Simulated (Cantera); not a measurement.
Charge: 1 mol CH3OH, 0.033 mol NH3, 55 mol H2, equilibrated at 1575 K and 10000 Pa.

Equilibrium computed with Cantera from the NASA thermochemical tables; the gas is ideal and each condensed phase is pure. Candidate condensed phases: C, C6H6, C7H8, C8H18, H2O; 136 gas species. Equilibrium is a limit: real reactors are often held back by kinetics, nucleation or transport.

Base state: H2 0.982, CO 0.0172, N2 0.000283, H 0.000130, H2O 1.90e-5, CH4 1.60e-5 (mole fractions); condensed: gas only.

Problem. What changes in the equilibrium state with this change: temperature from 1575 K to 2400 K?

Solution. 
| species | before | after |
|---|---|---|
| H2 | 0.982 | 0.934 |
| H | 0.000130 | 0.0486 |
| CO | 0.0172 | 0.0168 |
| CH4 | 1.60e-5 | 1.05e-7 |
| H2O | 1.90e-5 | 7.28e-6 |
| N2 | 0.000283 | 0.000274 |
